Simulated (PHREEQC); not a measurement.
PHREEQC input (ion-association model, phreeqc.dat):

```
SOLUTION 1
  temp 45
  units mol/kgw
  pH 7 charge
  N(5) 0.059
  K 0.059
  S(6) 0.00045
  Cu(2) 0.00045
END
```

Output:

```
Initial solution 1.

-----------------------------Solution composition------------------------------

	Elements           Molality       Moles

	Cu(2)             4.500e-04   4.500e-04
	K                 5.900e-02   5.900e-02
	N(5)              5.900e-02   5.900e-02
	S(6)              4.500e-04   4.500e-04

----------------------------Description of solution----------------------------

                                       pH  =   5.415      Charge balance
                                       pe  =   4.000
    Specific Conductance (µS/cm,  45°C)  = 11056
                        Density (g/cm³)  =   0.99382
                               Volume (L)  =   1.01230
                        Activity of water  =   0.998
                 Ionic strength (mol/kgw)  =   6.060e-02
                       Mass of water (kg)  =   1.000e+00
                 Total alkalinity (eq/kg)  =   1.593e-13
                       Temperature (°C)  =  45.00
                  Electrical balance (eq)  =   2.505e-13
 Percent error, 100*(Cat-|An|)/(Cat+|An|)  =   0.00
                               Iterations  =   8
                                  Total H  = 1.110124e+02
                                  Total O  = 5.568502e+01

----------------------------Distribution of species----------------------------

                                               Log       Log       Log    mole V
   Species          Molality    Activity  Molality  Activity     Gamma  cm³/mol

   H+              4.573e-06   3.847e-06    -5.340    -5.415    -0.075      0.00
   OH-             1.321e-08   1.047e-08    -7.879    -7.980    -0.101     -3.46
   H2O             5.551e+01   9.980e-01     1.744    -0.001     0.000     18.19
Cu(2)         4.500e-04
   Cu+2            4.388e-04   1.961e-04    -3.358    -3.707    -0.350    -26.34
   CuSO4           6.823e-06   6.919e-06    -5.166    -5.160     0.006     15.02
   Cu2(OH)2+2      1.746e-06   7.282e-07    -5.758    -6.138    -0.380     (0)
   CuOH+           6.378e-07   5.088e-07    -6.195    -6.293    -0.098     (0)
   Cu(OH)2         2.719e-07   2.757e-07    -6.566    -6.559     0.006     (0)
   Cu(OH)3-        5.363e-15   4.310e-15   -14.271   -14.366    -0.095     (0)
   Cu(OH)4-2       5.348e-22   2.231e-22   -21.272   -21.652    -0.380     (0)
H(0)          1.715e-22
   H2              8.573e-23   8.694e-23   -22.067   -22.061     0.006     28.59
K             5.900e-02
   K+              5.891e-02   4.675e-02    -1.230    -1.330    -0.100      9.70
   KSO4-           8.517e-05   6.917e-05    -4.070    -4.160    -0.090     34.58
N(5)          5.900e-02
   NO3-            5.900e-02   4.637e-02    -1.229    -1.334    -0.105     31.15
O(0)          0.000e+00
   O2              0.000e+00   0.000e+00   -42.217   -42.211     0.006     31.67
S(6)          4.500e-04
   SO4-2           3.579e-04   1.518e-04    -3.446    -3.819    -0.372     16.94
   KSO4-           8.517e-05   6.917e-05    -4.070    -4.160    -0.090     34.58
   CuSO4           6.823e-06   6.919e-06    -5.166    -5.160     0.006     15.02
   HSO4-           1.129e-07   9.074e-08    -6.947    -7.042    -0.095     41.39

------------------------------Saturation indices-------------------------------

  Phase               SI** log IAP   log K(318 K,   1 atm)

  H2(g)           -18.93    -22.06   -3.13  H2
  H2O(g)           -1.03     -0.00    1.03  H2O
  O2(g)           -39.20    -42.21   -3.01  O2

**For a gas, SI = log10(fugacity). Fugacity = pressure * phi / 1 atm.
  For ideal gases, phi = 1.
```

No solid was allowed to form. Complexes and solids missing from the database can't appear. Away from 25 °C the constants follow the database's enthalpies or fits; those with neither stay at their 25 °C values. Rows of some solids may be left out of the saturation table. The pe isn't typed and stays at its default of 4, so the indices of metals, sulfur and redox gases mean little. Solids whose constants lack an enthalpy keep their 25 °C log K in the table.
